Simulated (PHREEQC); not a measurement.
**Silver or lead bath: speciation**

Dissolve 0.00044 mol/kgw Ag2SO4, 3.8e-05 mol/kgw NaCl and 0.011 mol/kgw Zn(NO3)2 at 20 °C. Closed to the air; pH follows from the charge balance.

All values are PHREEQC results (ion-association model, wateq4f.dat), not measurements.

Question: Give the saturation index SI = log(IAP/K) of Zincite(c) (ZnO), Zn(OH)2-e (Zn(OH)2), Cerargyrite (AgCl), Zn(OH)2-a (Zn(OH)2), Goslarite (ZnSO4:7H2O), before anything precipitates. Which could form?

Answer: Zincite(c) -2.30; Zn(OH)2-e -2.39; Cerargyrite +1.96; Zn(OH)2-a -3.34; Goslarite -4.11. Supersaturated: Cerargyrite. (pH 5.68.)
